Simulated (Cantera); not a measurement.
What does this Cantera script print?

```python
import numpy as np
import cantera as ct

gas_names = """
    HF OH F2 O3 H2O
""".split()
cond_names = """
    SrO(s) SrO(L) Sr(a) Sr(b) Sr(L) SrF2(s) SrF2(L)
""".split()


def load(file, names, dense=False):
    # The tables refer to 1 bar. Condensed volumes are neglected.
    table = {s.name: s for s in ct.Species.list_from_file(file)}
    out = []
    for n in names:
        d = dict(table[n].input_data)
        d["thermo"] = dict(d["thermo"], **{"reference-pressure": 1e5})
        if dense:
            d["equation-of-state"] = {"model": "constant-volume", "density": "1e6 g/cm^3"}
        out.append(ct.Species.from_dict(d))
    return out


species = {s.name: s for s in load("nasa_gas.yaml", gas_names) + load("nasa_condensed.yaml", cond_names)}
# Each term lists the table entries of one substance; the one whose range holds T is used.
reactions = {
    '2 SrO + 2 HF(g) = 2 OH(g) + F2(g) + 2 Sr':
        [(-2, ['SrO(s)', 'SrO(L)']), (-2, ['HF']), (2, ['OH']), (1, ['F2']), (2, ['Sr(a)', 'Sr(b)', 'Sr(L)'])],
    '6 HF(g) + 3 Sr + O3(g) = 3 H2O(g) + 3 SrF2':
        [(-6, ['HF']), (-3, ['Sr(a)', 'Sr(b)', 'Sr(L)']), (-1, ['O3']), (3, ['H2O']), (3, ['SrF2(s)', 'SrF2(L)'])],
    'SrO + H2O(g) = 2 OH(g) + Sr':
        [(-1, ['SrO(s)', 'SrO(L)']), (-1, ['H2O']), (2, ['OH']), (1, ['Sr(a)', 'Sr(b)', 'Sr(L)'])],
}


def pick(names, T):
    return next(species[n] for n in names if species[n].thermo.min_temp <= T <= species[n].thermo.max_temp)


results = []
for label, terms in reactions.items():
    print(label)
    print("     T/K   dH/kJ  dS/(J/K)   dG/kJ   log10 K")
    for T in [975, 1075, 1175, 1275, 1375, 1475, 1575, 1675, 1775, 1875]:
        used = [(nu, pick(names, T)) for nu, names in terms]
        dH = sum(nu * s.thermo.h(T) for nu, s in used) / 1e6
        dS = sum(nu * s.thermo.s(T) for nu, s in used) / 1e3
        dG = dH - T * dS / 1e3
        logK = -dG * 1e6 / (ct.gas_constant * T * np.log(10))
        results.append((label, T, dH, dS, dG, logK, [s.name for _, s in used]))
        print(f"{T:8g} {dH:8.1f} {dS:8.1f} {dG:8.1f} {logK:8.2f}")
```

It prints:

```
2 SrO + 2 HF(g) = 2 OH(g) + F2(g) + 2 Sr
     T/K   dH/kJ  dS/(J/K)   dG/kJ   log10 K
     975   1803.1    213.2   1595.2   -85.46
    1075   1818.2    227.7   1573.5   -76.45
    1175   1818.1    227.5   1550.7   -68.94
    1275   1817.8    227.3   1528.0   -62.60
    1375   1817.4    227.0   1505.2   -57.18
    1475   1816.9    226.7   1482.6   -52.50
    1575   1816.3    226.3   1459.9   -48.42
    1675   1815.6    225.9   1437.3   -44.82
    1775   1814.8    225.4   1414.7   -41.63
    1875   1813.8    224.8   1392.2   -38.78
6 HF(g) + 3 Sr + O3(g) = 3 H2O(g) + 3 SrF2
     T/K   dH/kJ  dS/(J/K)   dG/kJ   log10 K
     975  -2865.8   -602.3  -2278.5   122.07
    1075  -2885.4   -621.1  -2217.8   107.76
    1175  -2879.9   -616.2  -2155.9    95.84
    1275  -2870.2   -608.3  -2094.6    85.81
    1375  -2856.0   -597.6  -2034.3    77.28
    1475  -2837.9   -584.9  -1975.2    69.95
    1575  -2817.7   -571.6  -1917.3    63.59
    1675  -2798.7   -560.0  -1860.8    58.03
    1775  -2697.5   -502.0  -1806.5    53.16
    1875  -2690.3   -498.0  -1756.5    48.93
SrO + H2O(g) = 2 OH(g) + Sr
     T/K   dH/kJ  dS/(J/K)   dG/kJ   log10 K
     975    913.4    180.5    737.4   -39.50
    1075    921.0    187.9    719.1   -34.94
    1175    921.0    187.8    700.3   -31.13
    1275    920.8    187.7    681.5   -27.92
    1375    920.6    187.5    662.7   -25.18
    1475    920.3    187.3    644.0   -22.81
    1575    919.8    187.0    625.3   -20.74
    1675    919.3    186.7    606.6   -18.92
    1775    918.7    186.3    587.9   -17.30
    1875    918.0    185.9    569.3   -15.86
```

Cantera with NASA thermochemical tables; ideal gases at 1 bar, condensed phases pure. Condensed species are held in their standard states even where they would react or evaporate.
